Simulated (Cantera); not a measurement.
# Reactions in the system H-O-Zr

Cantera with NASA thermochemical tables; ideal gases at 1 bar, condensed phases pure. Values are per mole of reaction as written; species without (g) are pure solids or liquids, kept so even where they would boil at 1 bar.

Zr + H2O2(g) = H2(g) + ZrO2(g)

```json
[
 {"T (K)": "300", "ΔH° (kJ)": "-149.9", "ΔS° (J/K)": "131.1", "ΔG° (kJ)": "-189.2", "log10 K": "32.94", "condensed phases": "Zr(α)"},
 {"T (K)": "1873", "ΔH° (kJ)": "-161.8", "ΔS° (J/K)": "124.4", "ΔG° (kJ)": "-394.8", "log10 K": "11.01", "condensed phases": "Zr(β)"},
 {"T (K)": "1923", "ΔH° (kJ)": "-162.5", "ΔS° (J/K)": "124.0", "ΔG° (kJ)": "-401.0", "log10 K": "10.89", "condensed phases": "Zr(β)"},
 {"T (K)": "1973", "ΔH° (kJ)": "-163.3", "ΔS° (J/K)": "123.6", "ΔG° (kJ)": "-407.2", "log10 K": "10.78", "condensed phases": "Zr(β)"},
 {"T (K)": "2023", "ΔH° (kJ)": "-164.1", "ΔS° (J/K)": "123.2", "ΔG° (kJ)": "-413.3", "log10 K": "10.67", "condensed phases": "Zr(β)"},
 {"T (K)": "2073", "ΔH° (kJ)": "-165.0", "ΔS° (J/K)": "122.8", "ΔG° (kJ)": "-419.5", "log10 K": "10.57", "condensed phases": "Zr(β)"}
]
```
